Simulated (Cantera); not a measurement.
Source: NASA polynomial tables (part measured, part estimated), evaluated in Cantera. Values are per mole of reaction as written; species without (g) are pure solids or liquids, kept so even where they would boil at 1 bar. NbO: taken at fixed stoichiometry.

Question: Between 1873 and 2398 K, where is each reaction favourable under standard conditions?
- NbO + H₂O(g) = Nb + H₂O₂(g)

Answer: 
- NbO + H₂O(g) = Nb + H₂O₂(g): ΔG° is 466 kJ at 1873 K and 459 kJ at 2398 K; it stays positive (K < 1). ΔH° is 431 kJ and ΔS° -12 J/K at 2398 K.
